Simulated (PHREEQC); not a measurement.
Part of a PHREEQC output (ion-association model, phreeqc.dat) (species under 1e-09 mol/kgw left out):

```
Initial solution 1.

-----------------------------Solution composition------------------------------

	Elements           Molality       Moles

	Mn(2)             3.100e-04   3.100e-04
	S(6)              3.203e-01   3.203e-01

----------------------------Description of solution----------------------------

                                       pH  =   0.546      Charge balance
                                       pe  =   4.000
    Specific Conductance (µS/cm,   5°C)  = 63555
                        Density (g/cm³)  =   1.02003
                               Volume (L)  =   1.01117
                        Activity of water  =   0.988
                 Ionic strength (mol/kgw)  =   4.147e-01
                       Mass of water (kg)  =   1.000e+00
                 Total alkalinity (eq/kg)  =  -6.400e-01
                       Temperature (°C)  =   5.00
                  Electrical balance (eq)  =   1.877e-13
 Percent error, 100*(Cat-|An|)/(Cat+|An|)  =   0.00
                               Iterations  =  13
                                  Total H  = 1.116524e+02
                                  Total O  = 5.678746e+01

----------------------------Distribution of species----------------------------

                                               Log       Log       Log    mole V
   Species          Molality    Activity  Molality  Activity     Gamma  cm³/mol

   H+              3.669e-01   2.846e-01    -0.435    -0.546    -0.110      0.00
   H2O             5.551e+01   9.883e-01     1.744    -0.005     0.000     18.02
Mn(2)         3.100e-04
   Mn+2            2.353e-04   6.421e-05    -3.628    -4.192    -0.564    -17.64
   MnSO4           7.470e-05   8.218e-05    -4.127    -4.085     0.041     34.89
S(6)          3.203e-01
   HSO4-           2.731e-01   2.015e-01    -0.564    -0.696    -0.132     38.68
   SO4-2           4.711e-02   1.083e-02    -1.327    -1.965    -0.638     12.20
   MnSO4           7.470e-05   8.218e-05    -4.127    -4.085     0.041     34.89

------------------------------Saturation indices-------------------------------

  Phase               SI** log IAP   log K(278 K,   1 atm)

  H2(g)            -9.11    -12.15   -3.03  H2
  H2O(g)           -2.06     -0.01    2.06  H2O
  Hausmannite     -66.57     -0.23   66.33  Mn3O4
  Manganite       -23.91      1.43   25.34  MnOOH
  O2(g)           -72.30    -75.01   -2.71  O2
  Pyrochroite     -18.31     -3.11   15.20  Mn(OH)2
  Pyrolusite      -38.84      5.98   44.81  MnO2:H2O

**For a gas, SI = log10(fugacity). Fugacity = pressure * phi / 1 atm.
  For ideal gases, phi = 1.
```

### Question
What share of the S does its main species hold, and what mean charge does dissolved S carry?

### Answer
HSO4- holds 85 % of the S; over all its species the charge per S is -1.15.

Precipitation was switched off in this run. Away from 25 °C the constants follow the database's enthalpies or fits; those with neither stay at their 25 °C values. Rows of some solids may be left out of the saturation table. The pe isn't typed and stays at its default of 4, so the indices of metals, sulfur and redox gases mean little. Solids whose constants lack an enthalpy keep their 25 °C log K in the table.
